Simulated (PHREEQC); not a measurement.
PHREEQC input (ion-association model, wateq4f.dat):

```
SOLUTION_SPECIES
  PO4-3 + 3H+ = H3PO4  # constants of phreeqc.dat
    -log_k 21.721
    -delta_h -10.1 kJ
  2 NO3- + 12 H+ + 10 e- = N2 + 6 H2O  # shut off: nitrate stays nitrate
    -log_k -100
    -delta_h 0
    -analytic -100
SOLUTION 1
  temp 25
  units mol/kgw
  pH 7 charge
  P 0.011
  Na 0.325
  Cl 0.054
SOLUTION 2
  temp 25
  units mol/kgw
  pH 7 charge
  C(4) 0.017
  K 0.294
  N(5) 0.26
END
SELECTED_OUTPUT 1
  -reset false
  -pH true
  -pe true
  -ionic_strength true
  -water true
  -totals C Cl K N Na P C(-4) C(4) N(5) N(3)
    N(0) N(-3)
  -molalities H+ CO3-2 Cl- K+ NO3- Na+ PO4-3 HPO4-2 H2PO4- NH3
    NaHPO4- KHPO4- CO2 HCO3- NaCO3- NaHCO3 O2 NH4+ OH- NO2-
    H3PO4
  -equilibrium_phases Halite Nahcolite Natron
PRINT
  -reset false
MIX 1
  1 1
  2 0
EQUILIBRIUM_PHASES 1
  Halite 0 0
  Nahcolite 0 0
  Natron 0 0
  O2(g) -0.68 10
END
# ... the last block is repeated for the other 10 points of share of solution B
```

Selected output (columns that matter, 11 of 11 rows; share of solution B added in front):

```
share of solution B	pH	mu	C	Cl	K	N	Na	P	m_H+	m_CO3-2	m_Cl-	m_K+	m_NO3-	m_Na+
0	13.201	0.35733	0	0.054	0	0	0.325	0.011	8.12e-14	0	0.054	0	0	0.32496
0.1	13.156	0.35064	0.0017	0.0486	0.0294	0.026	0.2925	0.0099	8.9933e-14	0.00070529	0.0486	0.029397	0.026	0.29147
0.2	13.106	0.34415	0.0034	0.0432	0.0588	0.052	0.26	0.0088	1.0085e-13	0.0015072	0.0432	0.058793	0.052	0.25808
0.3	13.049	0.33789	0.0051	0.0378	0.088199	0.078	0.2275	0.0077	1.1489e-13	0.0024284	0.0378	0.088189	0.078	0.2248
0.4	12.983	0.33194	0.0067999	0.0324	0.1176	0.104	0.195	0.0065999	1.3361e-13	0.0034992	0.0324	0.11759	0.104	0.19168
0.5	12.905	0.32636	0.0084999	0.027	0.147	0.13	0.1625	0.0054999	1.5982e-13	0.0047605	0.027	0.14698	0.13	0.15874
0.6	12.809	0.32129	0.0102	0.0216	0.1764	0.156	0.13	0.0043999	1.9915e-13	0.0062684	0.0216	0.17638	0.156	0.12606
0.7	12.685	0.31688	0.0119	0.0162	0.2058	0.182	0.097499	0.0033	2.6466e-13	0.0081013	0.0162	0.20577	0.182	0.093702
0.8	12.51	0.31335	0.0136	0.0108	0.2352	0.208	0.064999	0.0022	3.9546e-13	0.010369	0.0108	0.23517	0.208	0.061786
0.9	12.213	0.31105	0.0153	0.0053999	0.2646	0.234	0.032499	0.0011	7.8486e-13	0.013215	0.0053999	0.26457	0.234	0.030476
1	10.963	0.30965	0.017	0	0.294	0.26	0	0	1.395e-11	0.015645	0	0.294	0.26	0
```

Species that the database lacks are ignored. H3PO4, which wateq4f.dat lacks, is added to it with the constant of phreeqc.dat.
